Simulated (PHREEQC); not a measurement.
## Arsenic or selenium liquor: an equilibrium model

Consider water at 25 °C with 0.0014 mol H3AsO3 and 9.1e-05 mol ZnSO4 per kg of water. Closed to the air; pH follows from the charge balance.

The numbers come from PHREEQC with the ion-association model, wateq4f.dat.

Each row changes one thing in this solution. This is a speciation only: nothing precipitates in the calculation.

| case | pH | ZnSO4 (mol/kgw) | H2AsO3- (mol/kgw) | ZnOH+ (mol/kgw) | HSO4- (mol/kgw) | Zn(SO4)2-2 (mol/kgw) | SI of Zincite(c) (ZnO) | SI of Arsenolite (As2O3) |
|---|---|---|---|---|---|---|---|---|
| as made | 5.98 | 1.58e-6 | 9.72e-7 | 8.82e-8 | 8.48e-9 | 1.15e-9 | -3.26 | -4.33 |
| diluted 2-fold with water | 6.13 | 4.20e-7 | 6.78e-7 | 6.35e-8 | 3.10e-9 | 1.54e-10 | -3.25 | -4.93 |
| diluted 5-fold with water | 6.32 | 7.10e-8 | 4.19e-7 | 4.04e-8 | 8.16e-10 | 1.05e-11 | -3.26 | -5.73 |
| temperature from 25 to 35 °C | 5.90 | 1.69e-6 | 1.14e-6 | 1.50e-7 | 1.30e-8 | 1.14e-9 | -2.92 | -4.50 |
| H3AsO3 from 0.0014 to 0.0028 mol/kgw | 5.84 | 1.58e-6 | 1.41e-6 | 6.40e-8 | 1.17e-8 | 1.15e-9 | -3.54 | -3.73 |
| 0.00023 mol/kgw NaCl added | 5.98 | 1.50e-6 | 9.79e-7 | 8.68e-8 | 8.33e-9 | 1.09e-9 | -3.27 | -4.33 |

Complexes and solids missing from the database can't appear.
